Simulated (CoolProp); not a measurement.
The fluid at 298.15 K and 0.0604 MPa is compressed adiabatically to 0.419 MPa with isentropic efficiency 0.75. The same conditions are run with several fluids, on thermodynamics alone (safety and materials aside).

Computed with CoolProp (reference Helmholtz-energy equation of state of each fluid (R1336mzz(Z): McLinden 2020; R1234yf: Lemmon 2022; R410A: Lemmon 2003; isobutene: Lemmon 2005; R125: Lemmon 2005)). Blends and air are pseudo-pure fits.

### Question
Rank R1336mzz(Z), R1234yf, R410A, isobutene, R125 by work (kJ/kg), highest first.

### Answer
isobutene (121), R410A (99.6), R1234yf (59.1), R125 (57.0), R1336mzz(Z) (38.0)

```csv
fluid,final temperature (K),final phase,final density (kg/m³)
R1336mzz(Z),352.2,"two-phase, vapour fraction 0.979",27.8
R1234yf,363.8,gas,16.6
R410A,411.9,gas,9.03
isobutene,372.2,gas,8.04
R125,368.4,gas,16.9
```
